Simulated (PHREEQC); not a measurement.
Dissolve 0.0027 mol H3BO3, 0.00086 mol SrCl2 and 1.4e-05 mol H4SiO4 per kg of water at 25 °C. Closed to the air; pH follows from the charge balance.

Model: ion-association model, phreeqc.dat, run in PHREEQC.

Question: Give the saturation index SI = log(IAP/K) of Quartz (SiO2), Chalcedony (SiO2), before anything precipitates. Which could form?

Answer: Quartz -0.87; Chalcedony -1.30. All of them are undersaturated. (pH 5.90.)
